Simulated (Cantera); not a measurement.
Charge: 1 mol SiC, 0.014 mol CO2, 26 mol N2, 0.024 mol O2, equilibrated at 3.10 bar.

These are equilibrium values from Cantera (NASA tables, ideal gas, pure condensed phases), not measurements of a reactor. Candidate condensed phases: C, Si, SiC, SiO2, Si2N2O, Si3N4; 34 gas species. N2 is the only nitrogen source here; it is nearly inert below about 1500 K, so the nitride shown seldom forms there in practice. Mutual solubility and eutectic melting of coexisting phases are not modelled. Kinetics and transport are ignored.

Over these rows the condensed part is C(graphite) + Si2N2O(s) + Si3N4(s). Partial pressures as log10 of bar:

| T (K) | 1000/T (1/K) | log p CO | log p N2 |
|---|---|---|---|
| 1273 | 0.7855 | -5.92 | 0.49 |
| 1373 | 0.7283 | -4.94 | 0.49 |
| 1473 | 0.6789 | -4.10 | 0.49 |
| 1573 | 0.6357 | -3.36 | 0.49 |
| 1673 | 0.5977 | ? | 0.49 |
| 1773 | 0.5640 | -2.14 | 0.49 |

Question: Fit log p(CO) = a + b·(1000/T) to the five rows, give the apparent enthalpy, and predict the row at 1673 K.

Answer: Means: 1000/T = 0.6785, log p = -4.092. Sxy = -0.492663, Sxx = 0.0288713, so b = -17.06 and a = -4.092 − (-17.06)×0.6785 = 7.48.
Apparent enthalpy: −19.145 × (-17.06) = 327 kJ/mol. With the condensed phases at unit activity, C(graphite) + Si2N2O(s) + 1/3 N2(g) = CO(g) + 2/3 Si3N4(s) links this pressure to the main gases: over the six rows their terms move log p by +0.00 in all, so the slope is close to that reaction's ΔH°. The five rows lie within 0.01 of the line.
Prediction at 1673 K: 7.48 + (-17.06)×0.5977 = -2.72. The computed value is -2.71, 0.01 from the line.
